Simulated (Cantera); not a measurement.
A closed system holds: 1 mol SiC, 0.74 mol CO2, 510 mol N2.

Equilibrium computed with Cantera from the NASA thermochemical tables; the gas is ideal and each condensed phase is pure. Candidate condensed phases: C, Si, SiC, SiO2, Si2N2O, Si3N4; 34 gas species. N2 is the only nitrogen source here; it is nearly inert below about 1500 K, so the nitride shown seldom forms there in practice. Mutual solubility and eutectic melting of coexisting phases are not modelled. Equilibrium is a limit: real reactors are often held back by kinetics, nucleation or transport.

### Question
What condenses at these points (T in K, P in Pa): (1725, 68000); (1575, 22); (1425, 68000); (1800, 1.5); (1425, 1.5); (1950, 1.5); (1725, 1000000); (1350, 22)?

### Answer
| T (K) | P in Pa | condensed phases | Si condensed (%) |
|---|---|---|---|
| 1725 | 68000 | SiC + Si2N2O + Si3N4 | 98.9 |
| 1575 | 22 | SiC | 62.3 |
| 1425 | 68000 | C + Si2N2O | 100.0 |
| 1800 | 1.5 | C | 0.0 |
| 1425 | 1.5 | SiC | 62.8 |
| 1950 | 1.5 | C | 0.0 |
| 1725 | 1000000 | C + Si2N2O | 99.9 |
| 1350 | 22 | SiC + Si2N2O | 98.1 |
